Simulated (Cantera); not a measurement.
**Reactions in the system C-K-O**

Source: NASA polynomial tables (part measured, part estimated), evaluated in Cantera. Values are per mole of reaction as written; species without (g) are pure solids or liquids, kept so even where they would boil at 1 bar.

6 K + 2 O3(g) + 3 CO(g) = 3 K2CO3

```json
[
 {"T (K)": "300", "ΔH° (kJ)": "-3402.6", "ΔS° (J/K)": "-992.4", "ΔG° (kJ)": "-3104.8", "log10 K": "540.59", "condensed phases": "K(s), K2CO3(s)"},
 {"T (K)": "923", "ΔH° (kJ)": "-3367.7", "ΔS° (J/K)": "-963.1", "ΔG° (kJ)": "-2478.8", "log10 K": "140.28", "condensed phases": "K(l), K2CO3(s)"},
 {"T (K)": "1023", "ΔH° (kJ)": "-3351.2", "ΔS° (J/K)": "-946.2", "ΔG° (kJ)": "-2383.3", "log10 K": "121.69", "condensed phases": "K(l), K2CO3(s)"},
 {"T (K)": "1123", "ΔH° (kJ)": "-3332.5", "ΔS° (J/K)": "-928.7", "ΔG° (kJ)": "-2289.5", "log10 K": "106.49", "condensed phases": "K(l), K2CO3(s)"},
 {"T (K)": "1223", "ΔH° (kJ)": "-3228.7", "ΔS° (J/K)": "-840.3", "ΔG° (kJ)": "-2201.0", "log10 K": "94.00", "condensed phases": "K(l), K2CO3(l)"},
 {"T (K)": "1323", "ΔH° (kJ)": "-3207.9", "ΔS° (J/K)": "-823.9", "ΔG° (kJ)": "-2117.8", "log10 K": "83.61", "condensed phases": "K(l), K2CO3(l)"}
]
```

2 C + K2CO3 = 3 CO(g) + 2 K(g)

| T (K) | ΔH° (kJ) | ΔS° (J/K) | ΔG° (kJ) | log10 K | condensed phases |
|---|---|---|---|---|---|
| 300 | 996.6 | 746.6 | 772.6 | -134.52 | C(graphite), K2CO3(s) |
| 923 | 965.7 | 699.2 | 320.3 | -18.13 | C(graphite), K2CO3(s) |
| 1023 | 956.8 | 690.1 | 250.8 | -12.81 | C(graphite), K2CO3(s) |
| 1123 | 947.1 | 681.0 | 182.3 | -8.48 | C(graphite), K2CO3(s) |
| 1223 | 908.7 | 648.3 | 115.8 | -4.94 | C(graphite), K2CO3(l) |
| 1323 | 897.6 | 639.6 | 51.4 | -2.03 | C(graphite), K2CO3(l) |
